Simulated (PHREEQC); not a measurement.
0.022 g of hydrous ferric oxide (600 m²/g; 0.2 weak and 0.005 strong sites per Fe, Dzombak-Morel constants, diffuse double layer) in 1 kg of water with 0.01 mol/kgw of an inert sodium salt and 5.8e-07 mol/kgw NaF and 1.6e-05 mol/kgw PbCl2, at 25 °C; the pH is set by adding NaOH or the inert anion's acid. Oxygen alone is held at its pressure in air (log pO2 = -0.68). The system is closed to CO2. Nothing may precipitate in this run.

Base run: PHREEQC, ion-association model, wateq4f.dat. Each further column changes one thing. The table gives Pb sorbed (%).

```json
[
 {"pH": "4", "base": "4.5", "no electrostatic term (-no_edl)": "5.4", "background salt from 0.01 to 0.001 mol/kgw": "4.0", "oxide from 0.022 to 0.11 g/kgw": "___", "1.3e-05 mol/kgw NaH2PO4 added": "5.0"},
 {"pH": "4.67", "base": "7.6", "no electrostatic term (-no_edl)": "8.2", "background salt from 0.01 to 0.001 mol/kgw": "7.4", "oxide from 0.022 to 0.11 g/kgw": "36.8", "1.3e-05 mol/kgw NaH2PO4 added": "7.8"},
 {"pH": "5.33", "base": "11.2", "no electrostatic term (-no_edl)": "___", "background salt from 0.01 to 0.001 mol/kgw": "10.5", "oxide from 0.022 to 0.11 g/kgw": "48.6", "1.3e-05 mol/kgw NaH2PO4 added": "13.1"},
 {"pH": "6", "base": "35.7", "no electrostatic term (-no_edl)": "73.4", "background salt from 0.01 to 0.001 mol/kgw": "33.0", "oxide from 0.022 to 0.11 g/kgw": "83.7", "1.3e-05 mol/kgw NaH2PO4 added": "50.7"},
 {"pH": "6.67", "base": "76.5", "no electrostatic term (-no_edl)": "___", "background salt from 0.01 to 0.001 mol/kgw": "___", "oxide from 0.022 to 0.11 g/kgw": "98.5", "1.3e-05 mol/kgw NaH2PO4 added": "91.5"},
 {"pH": "7.33", "base": "95.8", "no electrostatic term (-no_edl)": "99.8", "background salt from 0.01 to 0.001 mol/kgw": "95.4", "oxide from 0.022 to 0.11 g/kgw": "99.9", "1.3e-05 mol/kgw NaH2PO4 added": "99.3"},
 {"pH": "8", "base": "99.4", "no electrostatic term (-no_edl)": "99.9", "background salt from 0.01 to 0.001 mol/kgw": "99.4", "oxide from 0.022 to 0.11 g/kgw": "100.0", "1.3e-05 mol/kgw NaH2PO4 added": "99.9"},
 {"pH": "8.67", "base": "99.9", "no electrostatic term (-no_edl)": "99.9", "background salt from 0.01 to 0.001 mol/kgw": "99.9", "oxide from 0.022 to 0.11 g/kgw": "100.0", "1.3e-05 mol/kgw NaH2PO4 added": "100.0"},
 {"pH": "9.33", "base": "100.0", "no electrostatic term (-no_edl)": "99.8", "background salt from 0.01 to 0.001 mol/kgw": "100.0", "oxide from 0.022 to 0.11 g/kgw": "100.0", "1.3e-05 mol/kgw NaH2PO4 added": "100.0"},
 {"pH": "10", "base": "100.0", "no electrostatic term (-no_edl)": "98.2", "background salt from 0.01 to 0.001 mol/kgw": "100.0", "oxide from 0.022 to 0.11 g/kgw": "100.0", "1.3e-05 mol/kgw NaH2PO4 added": "100.0"},
 {"pH": "10.67", "base": "99.9", "no electrostatic term (-no_edl)": "___", "background salt from 0.01 to 0.001 mol/kgw": "100.0", "oxide from 0.022 to 0.11 g/kgw": "100.0", "1.3e-05 mol/kgw NaH2PO4 added": "99.9"},
 {"pH": "11.33", "base": "99.6", "no electrostatic term (-no_edl)": "11.4", "background salt from 0.01 to 0.001 mol/kgw": "99.8", "oxide from 0.022 to 0.11 g/kgw": "100.0", "1.3e-05 mol/kgw NaH2PO4 added": "99.6"},
 {"pH": "12", "base": "85.8", "no electrostatic term (-no_edl)": "4.3", "background salt from 0.01 to 0.001 mol/kgw": "90.8", "oxide from 0.022 to 0.11 g/kgw": "99.7", "1.3e-05 mol/kgw NaH2PO4 added": "85.8"}
]
```

**Question.** Some entries are withheld; supply them.

**Answer.** 
- 4, oxide from 0.022 to 0.11 g/kgw: 20.6
- 5.33, no electrostatic term (-no_edl): 19.4
- 6.67, no electrostatic term (-no_edl): 97.7
- 6.67, background salt from 0.01 to 0.001 mol/kgw: 74.1
- 10.67, no electrostatic term (-no_edl): 71.7

 In at least one series the solution becomes supersaturated in solids that the run did not let form, among them Clpyromorphite. H3PO4, which wateq4f.dat lacks, is added to it with the constant of phreeqc.dat. The database has no phosphate complexes of Pb.
